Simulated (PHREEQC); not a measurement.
Predominance of As at 40 °C: total As 2e-05 mol/kgw, in an inert sodium salt; pH is set by adding NaOH or an inert acid, and the ionic strength runs from 0.0011 to 0.45 mol/kgw over the map. No CO2 enters from the air. The second axis is pe, inside the stability field of water, with full redox equilibrium. Only these solids could form: Arsenolite, As_native.  Each point names the form that holds most of the As.

Model: ion-association model, wateq4f.dat, run in PHREEQC.

### Question
Which form predominates at each of these points? (1) pH 13, pe 2 (Eh 0.12 V); (2) pH 1, pe 12.5 (Eh 0.78 V); (3) pH 13, pe -8.5 (Eh -0.53 V); (4) pH 1, pe 3.5 (Eh 0.22 V); (5) pH 1, pe 15.5 (Eh 0.96 V); (6) pH 10, pe 2 (Eh 0.12 V); (7) pH 6, pe 8 (Eh 0.50 V).

### Answer
(1) AsO4-3; (2) H3AsO4 (aq); (3) AsO4-3; (4) H3AsO3 (aq); (5) H3AsO4 (aq); (6) HAsO4-2; (7) H2AsO4-.

Phases and species missing from the database can't appear, and slow reactions may keep a real system off this map. At this temperature some constants are extrapolated from 25 °C, and those without enthalpy data are left unchanged.
